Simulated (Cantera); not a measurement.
# Reactions in the system H-O-V

Standard-state values (1 bar) from the NASA 1993 polynomials, evaluated with Cantera. Values are per mole of reaction as written; species without (g) are pure solids or liquids, kept so even where they would boil at 1 bar. VO: taken at fixed stoichiometry.

H2O(g) + 2 VO = 2 H(g) + V2O3

| T (K) | ΔH° (kJ) | ΔS° (J/K) | ΔG° (kJ) | log10 K |
|---|---|---|---|---|
| 300 | 322.6 | 60.8 | 304.4 | -53.00 |
| 1173 | 341.6 | 92.0 | 233.7 | -10.41 |
| 1248 | 342.6 | 92.8 | 226.8 | -9.49 |
| 1323 | 343.6 | 93.6 | 219.8 | -8.68 |
| 1398 | 344.5 | 94.3 | 212.7 | -7.95 |
| 1473 | 345.3 | 94.8 | 205.6 | -7.29 |
| 1548 | 346.1 | 95.4 | 198.5 | -6.70 |
| 1623 | 346.8 | 95.8 | 191.3 | -6.16 |
| 1698 | 347.5 | 96.2 | 184.1 | -5.66 |
| 1773 | 348.2 | 96.6 | 176.9 | -5.21 |
| 1848 | 348.8 | 97.0 | 169.6 | -4.79 |
